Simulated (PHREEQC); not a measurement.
Part of a PHREEQC output (ion-association model, wateq4f.dat) (species under 1e-09 mol/kgw left out):

```
Initial solution 1.

-----------------------------Solution composition------------------------------

	Elements           Molality       Moles

	F                 1.170e-01   1.170e-01
	P                 5.700e-02   5.700e-02
	Tma               1.000e-01   1.000e-01

----------------------------Description of solution----------------------------

                                       pH  =   3.084      Charge balance
                                       pe  =   4.000
                        Activity of water  =   0.996
                 Ionic strength (mol/kgw)  =   1.010e-01
                       Mass of water (kg)  =   1.000e+00
                 Total alkalinity (eq/kg)  =  -7.400e-02
                       Temperature (°C)  =  42.00
                  Electrical balance (eq)  =  -6.370e-15
 Percent error, 100*(Cat-|An|)/(Cat+|An|)  =  -0.00
                               Iterations  =   8
                                  Total H  = 1.112004e+02
                                  Total O  = 5.573422e+01

----------------------------Distribution of species----------------------------

                                               Log       Log       Log    mole V
   Species          Molality    Activity  Molality  Activity     Gamma  cm³/mol

   H+              1.003e-03   8.234e-04    -2.999    -3.084    -0.086      0.00
   H2O             5.551e+01   9.955e-01     1.744    -0.002     0.000     18.17
F             1.170e-01
   HF              5.092e-02   5.212e-02    -1.293    -1.283     0.010     (0)
   F-              4.076e-02   3.076e-02    -1.390    -1.512    -0.122     (0)
   HF2-            8.989e-03   6.785e-03    -2.046    -2.168    -0.122     (0)
   H2F2            3.674e-03   3.760e-03    -2.435    -2.425     0.010     (0)
P             5.700e-02
   H2PO4-          5.124e-02   4.009e-02    -1.290    -1.397    -0.107     (0)
   H3PO4           5.751e-03   5.887e-03    -2.240    -2.230     0.010     (0)
   HPO4-2          9.073e-06   3.308e-06    -5.042    -5.480    -0.438     (0)
Tma           1.000e-01
   Tma+            1.000e-01   7.627e-02    -1.000    -1.118    -0.118     (0)

------------------------------Saturation indices-------------------------------

  Phase               SI** log IAP   log K(315 K,   1 atm)

  H2(g)           -14.17    -17.39   -3.22  H2
  H2O(g)           -1.10     -0.00    1.09  H2O
  O2(g)           -49.42    -52.42   -2.99  O2

**For a gas, SI = log10(fugacity). Fugacity = pressure * phi / 1 atm.
  For ideal gases, phi = 1.
```

Task: What share of the F does its main species hold, and what mean charge does dissolved F carry?

Result: HF holds 44 % of the F; over all its species the charge per F is -0.43.

This is a speciation only: nothing precipitates in the calculation. Complexes and solids missing from the database can't appear. (CH3)4N+ isn't in the database: it is added as a free cation with an ion size of 4 Å. wateq4f.dat counts part of the HF as a dimer, H2F2, which phreeqc.dat doesn't know; its constant is uncertain. H3PO4, which wateq4f.dat lacks, is added to it with the constant of phreeqc.dat. Constants without temperature data keep their 25 °C values here. Rows of some solids may be left out of the saturation table. The pe isn't typed and stays at its default of 4, so the indices of metals, sulfur and redox gases mean little. Solids whose constants lack an enthalpy keep their 25 °C log K in the table.
